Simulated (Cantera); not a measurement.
A closed system holds: 1 mol (CH3)2SiCl2, 0.81 mol C2H2, 44 mol H2.

These are equilibrium values from Cantera (NASA tables, ideal gas, pure condensed phases), not measurements of a reactor. Candidate condensed phases: C, C6H6, C7H8, C8H18, Si, SiC; 109 gas species. The feed counts by its element totals alone. The tables' values for SiCl3 are old estimates. Kinetics and transport are ignored.

Problem. What condenses at these points (T in °C, P in Pa): (1300, 10000); (1900, 100); (1600, 3200); (1200, 320); (1400, 100)?

Solution. 
| T (°C) | P in Pa | condensed phases | Si condensed (%) |
|---|---|---|---|
| 1300 | 10000 | C + SiC | 99.7 |
| 1900 | 100 | C | 0.0 |
| 1600 | 3200 | C + SiC | 99.1 |
| 1200 | 320 | C + SiC | 99.8 |
| 1400 | 100 | C + SiC | 99.6 |
